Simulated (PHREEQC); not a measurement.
Dissolve 54 mmol/kgw LiOH, 19 mmol/kgw ZnI2 and 70 mmol/kgw NaAsO2 at 35 °C. Closed to the air; pH follows from the charge balance.

Computed with PHREEQC (ion-association model, wateq4f.dat).

Each row changes one thing in this solution. This is a speciation only: nothing precipitates in the calculation.

```json
[
 {"case": "as made", "pH": "11.34", "ionic strength (mol/kgw)": "0.125", "Zn(OH)4-2 (mol/kgw)": "0.000673", "ZnOH+ (mol/kgw)": "1.07e-5", "Zn+2 (mol/kgw)": "4.48e-8", "SI of Zincite(c) (ZnO)": "+4.27"},
 {"case": "NaAsO2 from 0.07 to 0.007 mol/kgw", "pH": "11.37", "ionic strength (mol/kgw)": "0.0616", "Zn(OH)4-2 (mol/kgw)": "0.000617", "ZnOH+ (mol/kgw)": "9.44e-6", "Zn+2 (mol/kgw)": "3.19e-8", "SI of Zincite(c) (ZnO)": "+4.27"},
 {"case": "0.0052 mol/kgw K2CO3 added", "pH": "11.35", "ionic strength (mol/kgw)": "0.136", "Zn(OH)4-2 (mol/kgw)": "0.000717", "ZnOH+ (mol/kgw)": "1.01e-5", "Zn+2 (mol/kgw)": "4.16e-8", "SI of Zincite(c) (ZnO)": "+4.26"},
 {"case": "NaAsO2 replaced by NaI at the same molality", "pH": "11.33", "ionic strength (mol/kgw)": "0.125", "Zn(OH)4-2 (mol/kgw)": "0.000663", "ZnOH+ (mol/kgw)": "1.09e-5", "Zn+2 (mol/kgw)": "4.60e-8", "SI of Zincite(c) (ZnO)": "+4.28"},
 {"case": "0.0012 mol/kgw HCl added", "pH": "11.29", "ionic strength (mol/kgw)": "0.125", "Zn(OH)4-2 (mol/kgw)": "0.000581", "ZnOH+ (mol/kgw)": "1.25e-5", "Zn+2 (mol/kgw)": "5.75e-8", "SI of Zincite(c) (ZnO)": "+4.30"},
 {"case": "NaAsO2 left out", "pH": "11.37", "ionic strength (mol/kgw)": "0.0546", "Zn(OH)4-2 (mol/kgw)": "0.000607", "ZnOH+ (mol/kgw)": "9.25e-6", "Zn+2 (mol/kgw)": "3.02e-8", "SI of Zincite(c) (ZnO)": "+4.27"}
]
```

Some of these states are supersaturated (in Zincite(c) (slow to form), for instance).
